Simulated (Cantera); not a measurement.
Input (Python, Cantera) and output of one run.

```python
import numpy as np
import cantera as ct

gas_names = """
    N O3 N2 NO2 NO
""".split()
cond_names = """
    VO(s) VO(L) VN(s) V(cr) V(L) V2O3(s) V2O3(L)
""".split()


# ... load() reads the species with a 1 bar reference pressure and builds the phases ...
species = {s.name: s for s in load("nasa_gas.yaml", gas_names) + load("nasa_condensed.yaml", cond_names)}
# Each term lists the table entries of one substance; the one whose range holds T is used.
reactions = {
    '3 N(g) + 3 VO = O3(g) + 3 VN':
        [(-3, ['N']), (-3, ['VO(s)', 'VO(L)']), (1, ['O3']), (3, ['VN(s)'])],
    '4 VO + N2(g) = 2 NO2(g) + 4 V':
        [(-4, ['VO(s)', 'VO(L)']), (-1, ['N2']), (2, ['NO2']), (4, ['V(cr)', 'V(L)'])],
    '5 N2(g) + 2 V2O3 = 6 NO(g) + 4 VN':
        [(-5, ['N2']), (-2, ['V2O3(s)', 'V2O3(L)']), (6, ['NO']), (4, ['VN(s)'])],
}


def pick(names, T):
    return next(species[n] for n in names if species[n].thermo.min_temp <= T <= species[n].thermo.max_temp)


results = []
for label, terms in reactions.items():
    print(label)
    print("     T/K   dH/kJ  dS/(J/K)   dG/kJ   log10 K")
    for T in [1098, 1148, 1198, 1248, 1298, 1348, 1398, 1448, 1498, 1548, 1598]:
        used = [(nu, pick(names, T)) for nu, names in terms]
        dH = sum(nu * s.thermo.h(T) for nu, s in used) / 1e6
        dS = sum(nu * s.thermo.s(T) for nu, s in used) / 1e3
        dG = dH - T * dS / 1e3
        logK = -dG * 1e6 / (ct.gas_constant * T * np.log(10))
        results.append((label, T, dH, dS, dG, logK, [s.name for _, s in used]))
        print(f"{T:8g} {dH:8.1f} {dS:8.1f} {dG:8.1f} {logK:8.2f}")
```

It prints:

```
3 N(g) + 3 VO = O3(g) + 3 VN
     T/K   dH/kJ  dS/(J/K)   dG/kJ   log10 K
    1098   -656.3   -267.7   -362.4    17.24
    1148   -657.7   -269.0   -348.9    15.88
    1198   -659.2   -270.2   -335.5    14.63
    1248   -660.7   -271.5   -321.9    13.47
    1298   -662.2   -272.7   -308.3    12.41
    1348   -663.8   -273.8   -294.7    11.42
    1398   -665.3   -275.0   -280.9    10.50
    1448   -666.9   -276.1   -267.2     9.64
    1498   -668.5   -277.1   -253.3     8.83
    1548   -670.0   -278.2   -239.4     8.08
    1598   -671.6   -279.2   -225.5     7.37
4 VO + N2(g) = 2 NO2(g) + 4 V
     T/K   dH/kJ  dS/(J/K)   dG/kJ   log10 K
    1098   1760.5    192.6   1549.1   -73.69
    1148   1758.0    190.3   1539.5   -70.05
    1198   1755.4    188.1   1530.0   -66.71
    1248   1752.7    186.0   1520.7   -63.65
    1298   1750.1    183.9   1511.4   -60.82
    1348   1747.4    181.8   1502.3   -58.21
    1398   1744.6    179.8   1493.3   -55.79
    1448   1741.8    177.9   1484.3   -53.54
    1498   1739.0    175.9   1475.5   -51.45
    1548   1736.2    174.1   1466.7   -49.49
    1598   1733.3    172.3   1458.1   -47.66
5 N2(g) + 2 V2O3 = 6 NO(g) + 4 VN
     T/K   dH/kJ  dS/(J/K)   dG/kJ   log10 K
    1098   2097.6    227.0   1848.4   -87.93
    1148   2096.5    226.0   1837.0   -83.58
    1198   2095.4    225.1   1825.7   -79.60
    1248   2094.2    224.1   1814.5   -75.94
    1298   2093.0    223.1   1803.3   -72.57
    1348   2091.7    222.2   1792.2   -69.45
    1398   2090.4    221.2   1781.1   -66.55
    1448   2089.0    220.2   1770.1   -63.85
    1498   2087.6    219.3   1759.1   -61.34
    1548   2086.1    218.3   1748.2   -58.99
    1598   2084.5    217.3   1737.3   -56.79
```

Cantera with NASA thermochemical tables; ideal gases at 1 bar, condensed phases pure. VN, VO: taken at fixed stoichiometry. Condensed species are held in their standard states even where they would react or evaporate.
